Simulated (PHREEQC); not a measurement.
Model water analysis in mg/kgw, 25 °C, pH 6.63, pe 12.2: Na 70.1; K 20; Ca 2.83; Mg 154; Cl 267; S(6) as SO4 99; Alkalinity as HCO3 374; Ba 0.309.

Valence states are taken as typed.

Model: ion-association model, phreeqc.dat, run in PHREEQC.

Precipitation was switched off in this run.

**Question.** Order these C species by the share of C that they hold, largest first: CO2, MgHCO3+, HCO3-.

**Answer.** HCO3- (67 %), CO2 (30 %), MgHCO3+ (2.7 %)

The pH is 6.63 and the ionic strength 0.0217 mol/kgw. Saturation is exceeded, for instance for Barite; the values hold only as long as no solid forms. Species that the database lacks are ignored.
